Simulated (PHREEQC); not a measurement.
PHREEQC input (ion-association model, phreeqc.dat):

```
SOLUTION 1
  temp 20
  units mmol/kgw
  pH 7 charge
  Br 9.8
  Ca 4.9
  Li 0.59
  Cl 0.14
END
```

Output (species under 1e-12 mol/kgw left out):

```
Initial solution 1.

-----------------------------Solution composition------------------------------

	Elements           Molality       Moles

	Br                9.800e-03   9.800e-03
	Ca                4.900e-03   4.900e-03
	Cl                1.400e-04   1.400e-04
	Li                5.900e-04   5.900e-04

----------------------------Description of solution----------------------------

                                       pH  =  10.732      Charge balance
                                       pe  =   4.000
    Specific Conductance (µS/cm,  20°C)  = 1134
                        Density (g/cm³)  =   0.99905
                               Volume (L)  =   1.00195
                        Activity of water  =   1.000
                 Ionic strength (mol/kgw)  =   1.523e-02
                       Mass of water (kg)  =   1.000e+00
                 Total alkalinity (eq/kg)  =   4.500e-04
                       Temperature (°C)  =  20.00
                  Electrical balance (eq)  =  -8.456e-12
 Percent error, 100*(Cat-|An|)/(Cat+|An|)  =  -0.00
                               Iterations  =   9
                                  Total H  = 1.110129e+02
                                  Total O  = 5.550667e+01

----------------------------Distribution of species----------------------------

                                               Log       Log       Log    mole V
   Species          Molality    Activity  Molality  Activity     Gamma  cm³/mol

   OH-             4.192e-04   3.697e-04    -3.378    -3.432    -0.055     -4.23
   H+              2.057e-11   1.851e-11   -10.687   -10.732    -0.046      0.00
   H2O             5.551e+01   9.997e-01     1.744    -0.000     0.000     18.05
Br            9.800e-03
   Br-             9.800e-03   8.621e-03    -2.009    -2.064    -0.056     24.39
Ca            4.900e-03
   Ca+2            4.869e-03   3.036e-03    -2.313    -2.518    -0.205    -17.94
   CaOH+           3.076e-05   2.721e-05    -4.512    -4.565    -0.053     (0)
Cl            1.400e-04
   Cl-             1.400e-04   1.236e-04    -3.854    -3.908    -0.054     17.99
Li            5.900e-04
   Li+             5.900e-04   5.256e-04    -3.229    -3.279    -0.050     -1.18

------------------------------Saturation indices-------------------------------

  Phase               SI** log IAP   log K(293 K,   1 atm)

  H2(g)           -29.50    -32.59   -3.09  H2
  H2O(g)           -1.63     -0.00    1.63  H2O
  O2(g)           -25.98    -28.84   -2.85  O2

**For a gas, SI = log10(fugacity). Fugacity = pressure * phi / 1 atm.
  For ideal gases, phi = 1.
```

No solid was allowed to form. Complexes and solids missing from the database can't appear. Rows of some solids may be left out of the saturation table. The pe isn't typed and stays at its default of 4, so the indices of metals, sulfur and redox gases mean little.
